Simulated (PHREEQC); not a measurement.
Synthetic water in mmol/kgw, 20 °C, pH 7.5:

```
constituent           mmol/kgw
--------------------  --------
Na                        82.1
K                      0.00106
Ca                        15.3
Mg                        5.54
Cl                         124
S(6)                       2.7
Alkalinity (meq/kgw)      2.47
Ba                        0.02
B                       0.0596
```

Valence states are taken as typed.

Equilibrium calculation in PHREEQC: Pitzer model, pitzer.dat.

Q: Give the saturation index SI = log(IAP/K) of Epsomite (MgSO4:7H2O), Hexahydrite (MgSO4:6H2O), Gypsum (CaSO4:2H2O), Kieserite (MgSO4:H2O), Nahcolite (NaHCO3), before anything precipitates. Which could form?

A: Epsomite -4.08; Hexahydrite -4.41; Gypsum -0.94; Kieserite -5.77; Nahcolite -3.54. All of them are undersaturated. (pH 7.50.)
